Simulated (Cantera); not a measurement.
**Reactions in the system H-Li-N-O**

Cantera with NASA thermochemical tables; ideal gases at 1 bar, condensed phases pure. Values are per mole of reaction as written; species without (g) are pure solids or liquids, kept so even where they would boil at 1 bar.

OH(g) + 2 Li → H(g) + Li2O

```csv
T (K),ΔH° (kJ),ΔS° (J/K),ΔG° (kJ),log10 K
900,-422.5,-98.0,-334.2,19.40
975,-421.2,-96.7,-326.9,17.51
1050,-419.4,-95.3,-319.3,15.89
1125,-417.9,-93.9,-312.2,14.50
1200,-416.2,-92.5,-305.2,13.29
1275,-414.5,-91.1,-298.4,12.22
1350,-412.7,-89.7,-291.6,11.28
```

N2O(g) + 2 Li(g) + H2O(g) → N2(g) + 2 LiOH

```
T (K)  ΔH° (kJ)  ΔS° (J/K)  ΔG° (kJ)  log10 K
-----  --------  ---------  --------  -------
900     -1059.9     -309.9    -781.0    45.33
975     -1054.7     -304.3    -758.0    40.61
1050    -1049.5     -299.2    -735.4    36.58
1125    -1044.5     -294.5    -713.1    33.11
1200    -1039.5     -290.3    -691.2    30.09
1275    -1034.7     -286.3    -669.6    27.43
1350    -1029.9     -282.7    -648.2    25.08
```
